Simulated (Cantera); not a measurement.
Cantera with NASA thermochemical tables; ideal gases at 1 bar, condensed phases pure. Values are per mole of reaction as written; species without (g) are pure solids or liquids, kept so even where they would boil at 1 bar.

### Question
Between 575 and 1575 K, where is each reaction favourable under standard conditions?
- 5 Cr2O3 + 3 NO2(g) ⇌ 3 CrN + 7 CrO3(g)
- 5 N2(g) + 2 Cr2O3 ⇌ 6 NO(g) + 4 CrN

### Answer
- 5 Cr2O3 + 3 NO2(g) ⇌ 3 CrN + 7 CrO3(g): ΔG° is 2691 kJ at 575 K and 1953 kJ at 1575 K; it stays positive (K < 1). ΔH° is 3057 kJ and ΔS° 701 J/K at 1575 K.
- 5 N2(g) + 2 Cr2O3 ⇌ 6 NO(g) + 4 CrN: ΔG° is 2179 kJ at 575 K and 1884 kJ at 1575 K; it stays positive (K < 1). ΔH° is 2348 kJ and ΔS° 294 J/K at 1575 K.
